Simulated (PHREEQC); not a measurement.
# Silver or lead bath: an equilibrium model

Make-up at 20 °C: 0.0001 mol/kgw PbCl2 and 0.0087 mol/kgw NaNO3. Closed to the air; pH follows from the charge balance.

Equilibrium calculation in PHREEQC: ion-association model, wateq4f.dat.

**Question.** Give the saturation index SI = log(IAP/K) of Pb(OH)2 (Pb(OH)2), Litharge (PbO), before anything precipitates. Which could form?

**Answer.** Pb(OH)2 -0.62; Litharge -5.22. All of them are undersaturated. (pH 5.96.)

A positive SI says that a solid can form, not how fast.
